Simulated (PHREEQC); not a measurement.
Predominance of Cd at 25 °C: total Cd 3e-06 mol/kgw, in an inert sodium salt; pH is set by adding NaOH or an inert acid, and the ionic strength runs from 0.10 to 0.63 mol/kgw over the map. No CO2 enters from the air. The second axis is log10 of total C(4) in mol/kgw; Cd is present as Cd, under 0.21 atm of O2. The run lets Cd(OH)2, Otavite precipitate or redissolve, and no other solid.  Each point names the form that holds most of the Cd.

All values are PHREEQC results (ion-association model, wateq4f.dat), not measurements.

```
log total C(4) | pH from 4 to 13 in steps of 0.75
    -1 | A A A C C C C C C C C B B
  -1.5 | A A A A C C C C C C C B B
    -2 | A A A A C C C C C C C B B
  -2.5 | A A A A A C C C C C B B B
    -3 | A A A A A C C C C C B B B
  -3.5 | A A A A A A C C C C B B B
    -4 | A A A A A A A C C B B B B
  -4.5 | A A A A A A A C C B B B B
    -5 | A A A A A A A A A B B B B
  -5.5 | A A A A A A A A A B B B B
    -6 | A A A A A A A A A B B B B
  -6.5 | A A A A A A A A A B B B B
    -7 | A A A A A A A A A B B B B
```

Key: A = Cd+2, B = Cd(OH)2 (solid), C = Otavite (solid).

Phases and species missing from the database can't appear, and slow reactions may keep a real system off this map.
